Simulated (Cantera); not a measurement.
Carbothermic reduction: TiO2 + CH4 + N2

Charge: 1 mol TiO2, 1.2 mol CH4, 0.23 mol N2, at 2598 K and 0.133 bar.

These are equilibrium values from Cantera (NASA tables, ideal gas, pure condensed phases), not measurements of a reactor. Candidate condensed phases: C, C6H6, C7H8, C8H18, H2O, Ti, TiC, TiN, TiO, TiO2, Ti2O3, Ti3O5, Ti4O7; 139 gas species. Mutual solubility and eutectic melting of coexisting phases are not modelled. TiN, TiO: taken at fixed stoichiometry. Condensed phases not in the tables: solid solutions among these carbides, nitrides and lower oxides. Kinetics and transport are ignored.

The x(H2) is 0.568 and the x(CO) comes out as 0.304. The x(H) comes out as 0.0786, the x(N2) is 0.0363 and the x(Ti) comes out as 0.00691. The x(TiO) comes out as 0.00572 and the x(H2O) is 0.000109. The x(HCN) comes out as 5.25e-5. The x(TiO2) is 1.82e-5 and the n(TiN(s)) is 0.173 mol. The n(TiO(l)) is 0.777 mol and the gas amount comes out as 3.948 mol. The log10 activity of Ti(l) (absent) is -0.63 and the log10 activity of Ti2O3(l) (absent) is -1.31. The log10 activity of C(graphite) (absent) comes out as -2.39.
